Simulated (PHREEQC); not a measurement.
PHREEQC input (ion-association model, wateq4f.dat):

```
SOLUTION_SPECIES
  PO4-3 + 3H+ = H3PO4  # constants of phreeqc.dat
    -log_k 21.721
    -delta_h -10.1 kJ
SOLUTION 1
  temp 25
  units mol/kgw
  pH 7 charge
  P 0.15
  Na 0.45
  I 0.00034
  Zn 0.00017
END
```

Output (species under 1e-08 mol/kgw left out):

```
Initial solution 1.

-----------------------------Solution composition------------------------------

	Elements           Molality       Moles

	I                 3.400e-04   3.400e-04
	Na                4.500e-01   4.500e-01
	P                 1.500e-01   1.500e-01
	Zn                1.700e-04   1.700e-04

----------------------------Description of solution----------------------------

                                       pH  =  12.171      Charge balance
                                       pe  =   4.000
                        Activity of water  =   0.989
                 Ionic strength (mol/kgw)  =   8.421e-01
                       Mass of water (kg)  =   1.000e+00
                 Total alkalinity (eq/kg)  =   3.000e-01
                       Temperature (°C)  =  25.00
                  Electrical balance (eq)  =   2.916e-17
 Percent error, 100*(Cat-|An|)/(Cat+|An|)  =   0.00
                               Iterations  =  14
                                  Total H  = 1.110632e+02
                                  Total O  = 5.613158e+01

----------------------------Distribution of species----------------------------

                                               Log       Log       Log    mole V
   Species          Molality    Activity  Molality  Activity     Gamma  cm³/mol

   OH-             2.481e-02   1.469e-02    -1.605    -1.833    -0.228     (0)
   H2O             5.551e+01   9.894e-01     1.744    -0.005     0.000     18.07
I             3.400e-04
   I-              3.400e-04   2.608e-04    -3.469    -3.584    -0.115     (0)
Na            4.500e-01
   Na+             4.464e-01   3.167e-01    -0.350    -0.499    -0.149     (0)
   NaHPO4-         3.625e-03   2.405e-03    -2.441    -2.619    -0.178     (0)
P             1.500e-01
   PO4-3           1.246e-01   2.604e-03    -0.904    -2.584    -1.680     (0)
   HPO4-2          2.174e-02   3.895e-03    -1.663    -2.409    -0.747     (0)
   NaHPO4-         3.625e-03   2.405e-03    -2.441    -2.619    -0.178     (0)
   H2PO4-          6.376e-08   4.231e-08    -7.195    -7.374    -0.178     (0)
Zn            1.700e-04
   Zn(OH)3-        1.029e-04   7.895e-05    -3.987    -4.103    -0.115     (0)
   Zn(OH)4-2       5.305e-05   1.836e-05    -4.275    -4.736    -0.461     (0)
   Zn(OH)2         1.402e-05   1.702e-05    -4.853    -4.769     0.084     (0)

------------------------------Saturation indices-------------------------------

  Phase               SI** log IAP   log K(298 K,   1 atm)

  H2(g)           -32.34    -35.49   -3.15  H2
  H2O(g)           -1.51     -0.00    1.51  H2O
  O2(g)           -18.51    -21.40   -2.89  O2
  Zincite(c)        1.00     12.14   11.14  ZnO
  Zn(OH)2-a        -0.32     12.13   12.45  Zn(OH)2
  Zn(OH)2-b         0.38     12.13   11.75  Zn(OH)2
  Zn(OH)2-c        -0.07     12.13   12.20  Zn(OH)2
  Zn(OH)2-e         0.63     12.13   11.50  Zn(OH)2
  Zn(OH)2-g         0.42     12.13   11.71  Zn(OH)2
  Zn3(PO4)2:4w     -9.75    -41.79  -32.04  Zn3(PO4)2:4H2O
  ZnMetal         -45.96    -20.20   25.76  Zn
  ZnO(a)            0.83     12.14   11.31  ZnO

**For a gas, SI = log10(fugacity). Fugacity = pressure * phi / 1 atm.
  For ideal gases, phi = 1.
```

Precipitation was switched off in this run. Examples of supersaturated solids here: Zn(OH)2-e, Zincite(c) (slow to form). Others may be too. The ionic strength is past about 0.7 mol/kgw, beyond the range of this activity model, so the values are rough. Species that the database lacks are ignored. H3PO4, which wateq4f.dat lacks, is added to it with the constant of phreeqc.dat. The database has no phosphate complexes of Zn. Rows of some solids may be left out of the saturation table. The pe isn't typed and stays at its default of 4, so the indices of metals, sulfur and redox gases mean little.
